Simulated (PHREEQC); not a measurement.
Part of a PHREEQC output (ion-association model, phreeqc.dat) (species under 1e-09 mol/kgw left out):

```
Initial solution 1.

-----------------------------Solution composition------------------------------

	Elements           Molality       Moles

	F                 2.190e-02   2.190e-02
	K                 2.900e-03   2.900e-03

----------------------------Description of solution----------------------------

                                       pH  =   2.636      Charge balance
                                       pe  =   4.000
    Specific Conductance (µS/cm,  25°C)  = 1287
                        Density (g/cm³)  =   0.99736
                               Volume (L)  =   1.00320
                        Activity of water  =   1.000
                 Ionic strength (mol/kgw)  =   5.381e-03
                       Mass of water (kg)  =   1.000e+00
                 Total alkalinity (eq/kg)  =  -1.900e-02
                       Temperature (°C)  =  25.00
                  Electrical balance (eq)  =   4.345e-12
 Percent error, 100*(Cat-|An|)/(Cat+|An|)  =   0.00
                               Iterations  =   7
                                  Total H  = 1.110314e+02
                                  Total O  = 5.550622e+01

----------------------------Distribution of species----------------------------

                                               Log       Log       Log    mole V
   Species          Molality    Activity  Molality  Activity     Gamma  cm³/mol

   H+              2.481e-03   2.312e-03    -2.605    -2.636    -0.031      0.00
   H2O             5.551e+01   9.995e-01     1.744    -0.000     0.000     18.07
F             2.190e-02
   HF              1.620e-02   1.622e-02    -1.790    -1.790     0.001     12.50
   F-              5.066e-03   4.679e-03    -2.295    -2.330    -0.035     -1.28
   HF2-            3.150e-04   2.913e-04    -3.502    -3.536    -0.034     22.10
K             2.900e-03
   K+              2.900e-03   2.679e-03    -2.538    -2.572    -0.034      9.05

------------------------------Saturation indices-------------------------------

  Phase               SI** log IAP   log K(298 K,   1 atm)

  H2(g)           -13.32    -16.42   -3.10  H2
  H2O(g)           -1.50     -0.00    1.50  H2O
  O2(g)           -56.64    -59.54   -2.89  O2

**For a gas, SI = log10(fugacity). Fugacity = pressure * phi / 1 atm.
  For ideal gases, phi = 1.
```

What share of the F does its main species hold, and what mean charge does dissolved F carry?

HF holds 74 % of the F; over all its species the charge per F is -0.25.

This is a speciation only: nothing precipitates in the calculation. Rows of some solids may be left out of the saturation table. The pe isn't typed and stays at its default of 4, so the indices of metals, sulfur and redox gases mean little. The printed conductance leaves out ions that have no diffusion coefficient in the database.
